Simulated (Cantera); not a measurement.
Input: 1 mol Si3N4, 0.23 mol CO2, a varied amount of N2, held at 0.00160 bar.

Cantera equilibrium calculation (NASA polynomials, part measured and part estimated; ideal gas, pure solids and liquids). Candidate condensed phases: C, Si, SiC, SiO2, Si2N2O, Si3N4; 34 gas species. Mutual solubility and eutectic melting of coexisting phases are not modelled. Equilibrium is a limit: real reactors are often held back by kinetics, nucleation or transport.

Stable condensed phases, one row left out:

```
T in K \ n(N2) in mol
           3 4.3 6.2 9.1  13  19  28  41  59  86 130 180 270
   2125    A   A   A   B   B   C   C   C   C   C   C   C   C
   2050    A   A   A   A   A   A   A   A   C   C   C   C   C
   1975    A   A   A   A   A   A   A   A   A   A   D   C   C
   1900    A   A   A   A   A   A   A   A   A   A   A   A   A
   1825    A   A   A   A   A   A   A   A   A   A   A   A   A
   1750    A   A   A   A   A   A   A   A   A   A   A   A   A
   1675    E   E   E   E   E   E   F   F   F   F   F   F   F
   1525    E   E   E   E   E   E   E   E   E   E   E   E   E
```

A: Si + SiC; B: Si; C: gas only; D: SiC; E: SiC + Si2N2O + Si3N4; F: SiC + Si3N4.

Question: Give the row for 1600 K.

Answer: 3: SiC + Si2N2O + Si3N4; 4.3: SiC + Si2N2O + Si3N4; 6.2: SiC + Si2N2O + Si3N4; 9.1: SiC + Si2N2O + Si3N4; 13: SiC + Si2N2O + Si3N4; 19: SiC + Si2N2O + Si3N4; 28: SiC + Si2N2O + Si3N4; 41: SiC + Si2N2O + Si3N4; 59: SiC + Si2N2O + Si3N4; 86: SiC + Si2N2O + Si3N4; 130: SiC + Si3N4; 180: SiC + Si3N4; 270: SiC + Si3N4.
